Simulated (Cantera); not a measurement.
Charge: 1 mol SiH₄, 0.39 mol C₂H₂, 980 mol H₂.

These are equilibrium values from Cantera (NASA tables, ideal gas, pure condensed phases), not measurements of a reactor. Candidate condensed phases: C, C₆H₆, C₇H₈, C₈H₁₈, Si, SiC; 87 gas species. Mutual solubility and eutectic melting of coexisting phases are not modelled. Equilibrium is a limit: real reactors are often held back by kinetics, nucleation or transport.

Stable condensed phases, one row left out:

```
T in K \ P in Pa
            100    200    400    790   1600   3200   6300  13000  25000  50000 100000
   1973       A      A      B      B      B      B      B      B      B      C      C
   1873       B      B      B      B      B      B      B      C      C      C      C
   1673       B      B      C      C      C      C      C      C      C      C      C
   1573       C      C      C      C      C      C      C      C      C      C      C
   1473       C      C      C      C      C      C      C      C      C      C      C
   1373       C      C      C      C      C      C      C      C      C      C      C
   1273       C      C      C      C      C      C      C      C      C      C      C
   1173       C      C      C      C      C      C      C      C      C      C      C
   1073       C      C      C      C      C      C      C      C      C      C      C
```

A: gas only; B: SiC; C: Si + SiC.

**Question.** Give the row for 1773 K.

**Answer.** 100: SiC; 200: SiC; 400: SiC; 790: SiC; 1600: Si + SiC; 3200: Si + SiC; 6300: Si + SiC; 13000: Si + SiC; 25000: Si + SiC; 50000: Si + SiC; 100000: Si + SiC.
